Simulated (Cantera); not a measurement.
Input: 1 mol Si, 0.016 mol N2O, a varied amount of N2, 0.046 mol CO2, equilibrated at 0.220 bar.

Equilibrium computed with Cantera from the NASA thermochemical tables; the gas is ideal and each condensed phase is pure. Candidate condensed phases: C, Si, SiC, SiO2, Si2N2O, Si3N4; 34 gas species. Mutual solubility and eutectic melting of coexisting phases are not modelled. The numbers say what is thermodynamically allowed, not how fast it happens.

Problem. What condenses at these points (T in K, n(N2) in mol): (1325, 360); (1525, 570); (1225, 61); (1625, 25); (1625, 890); (1925, 570); (2025, 570)?

Solution. 
```csv
T (K),n(N2) in mol,condensed phases,Si condensed (%)
1325,360,C + Si2N2O + Si3N4,100.0
1525,570,Si2N2O + Si3N4,100.0
1225,61,C + Si2N2O + Si3N4,100.0
1625,25,SiC + Si2N2O + Si3N4,100.0
1625,890,Si2N2O + Si3N4,99.3
1925,570,Si3N4,91.2
2025,570,Si + SiC,69.4
```
